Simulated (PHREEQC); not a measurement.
Part of a PHREEQC output (ion-association model, phreeqc.dat) (species under 1e-09 mol/kgw left out):

```
Initial solution 1.

-----------------------------Solution composition------------------------------

	Elements           Molality       Moles

	Ca                2.380e-03   2.380e-03
	Cl                3.055e-03   3.055e-03  Charge balance
	K                 4.010e-03   4.010e-03
	Li                5.270e-05   5.270e-05
	Mg                1.990e-03   1.990e-03
	Na                4.080e-03   4.080e-03
	S(6)              7.070e-03   7.070e-03

----------------------------Description of solution----------------------------

                                       pH  =   3.670
                                       pe  =   9.900
    Specific Conductance (µS/cm,  20°C)  = 1591
                        Density (g/cm³)  =   0.99927
                               Volume (L)  =   1.00192
                        Activity of water  =   1.000
                 Ionic strength (mol/kgw)  =   2.374e-02
                       Mass of water (kg)  =   1.000e+00
                 Total alkalinity (eq/kg)  =  -3.126e-04
                       Temperature (°C)  =  20.00
                  Electrical balance (eq)  =  -7.078e-16
 Percent error, 100*(Cat-|An|)/(Cat+|An|)  =  -0.00
                               Iterations  =   9
                                  Total H  = 1.110127e+02
                                  Total O  = 5.553450e+01

----------------------------Distribution of species----------------------------

                                               Log       Log       Log    mole V
   Species          Molality    Activity  Molality  Activity     Gamma  cm³/mol

   H+              2.419e-04   2.138e-04    -3.616    -3.670    -0.054      0.00
   H2O             5.551e+01   9.996e-01     1.744    -0.000     0.000     18.05
Ca            2.380e-03
   Ca+2            1.812e-03   1.031e-03    -2.742    -2.987    -0.245    -17.86
   CaSO4           5.668e-04   5.699e-04    -3.247    -3.244     0.002      7.30
   CaHSO4+         8.662e-07   7.477e-07    -6.062    -6.126    -0.064     (0)
Cl            3.055e-03
   Cl-             3.055e-03   2.628e-03    -2.515    -2.580    -0.065     18.02
K             4.010e-03
   K+              3.929e-03   3.376e-03    -2.406    -2.472    -0.066      8.94
   KSO4-           8.071e-05   7.010e-05    -4.093    -4.154    -0.061     34.07
Li            5.270e-05
   Li+             5.196e-05   4.528e-05    -4.284    -4.344    -0.060     -1.16
   LiSO4-          7.365e-07   6.382e-07    -6.133    -6.195    -0.062     (0)
Mg            1.990e-03
   Mg+2            1.441e-03   8.309e-04    -2.841    -3.080    -0.239    -21.30
   MgSO4           5.487e-04   5.517e-04    -3.261    -3.258     0.002      5.63
Na            4.080e-03
   Na+             4.017e-03   3.477e-03    -2.396    -2.459    -0.063     -1.58
   NaSO4-          6.274e-05   5.449e-05    -4.202    -4.264    -0.061     14.92
S(6)          7.070e-03
   SO4-2           5.740e-03   3.229e-03    -2.241    -2.491    -0.250     14.24
   CaSO4           5.668e-04   5.699e-04    -3.247    -3.244     0.002      7.30
   MgSO4           5.487e-04   5.517e-04    -3.261    -3.258     0.002      5.63
   KSO4-           8.071e-05   7.010e-05    -4.093    -4.154    -0.061     34.07
   HSO4-           6.988e-05   6.032e-05    -4.156    -4.220    -0.064     40.02
   NaSO4-          6.274e-05   5.449e-05    -4.202    -4.264    -0.061     14.92
   CaHSO4+         8.662e-07   7.477e-07    -6.062    -6.126    -0.064     (0)
   LiSO4-          7.365e-07   6.382e-07    -6.133    -6.195    -0.062     (0)

------------------------------Saturation indices-------------------------------

  Phase               SI** log IAP   log K(293 K,   1 atm)

  Gypsum           -0.90     -5.48   -4.58  CaSO4:2H2O
  H2(g)           -27.18    -30.27   -3.09  H2
  H2O(g)           -1.63     -0.00    1.63  H2O
  Halite           -6.61     -5.04    1.57  NaCl
  O2(g)           -30.63    -33.49   -2.85  O2
  Sylvite          -5.93     -5.05    0.87  KCl

**For a gas, SI = log10(fugacity). Fugacity = pressure * phi / 1 atm.
  For ideal gases, phi = 1.
```

Question: What share of the Ca does its main species hold, and what mean charge does dissolved Ca carry?

Answer: Ca+2 holds 76 % of the Ca; over all its species the charge per Ca is 1.52.

Precipitation was switched off in this run. Rows of some solids may be left out of the saturation table.
